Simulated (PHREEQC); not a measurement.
Solution (20 °C): 0.0018 mol Na2HAsO4 per kg of water. Closed to the air; pH follows from the charge balance.

All values are PHREEQC results (ion-association model, wateq4f.dat), not measurements.

Each row changes one thing in this solution. Precipitation was switched off in this run.

| case | pH | ionic strength (mol/kgw) |
|---|---|---|
| as made | 9.11 | 0.00540 |
| Na2HAsO4 from 0.0018 to 0.00162 mol/kgw | 9.10 | 0.00486 |
| diluted 10-fold with water | 8.76 | 0.000536 |
| Na2HAsO4 from 0.0018 to 0.009 mol/kgw | 9.13 | 0.0270 |
| Na2HAsO4 replaced by NaI at the same molality | 7.08 | 0.00180 |
| 0.00014 mol/kgw Pb(NO3)2 added | 8.21 | 0.00548 |
| Na2HAsO4 replaced by NaH2PO4 at the same molality | 5.01 | 0.00182 |
| temperature from 20 to 85 °C | 8.32 | 0.00534 |

Some of these states are supersaturated (in Pb(OH)2, Pb3(AsO4)2, for instance). At this temperature some constants are extrapolated from 25 °C, and those without enthalpy data are left unchanged. The database has no arsenate complexes of Pb.
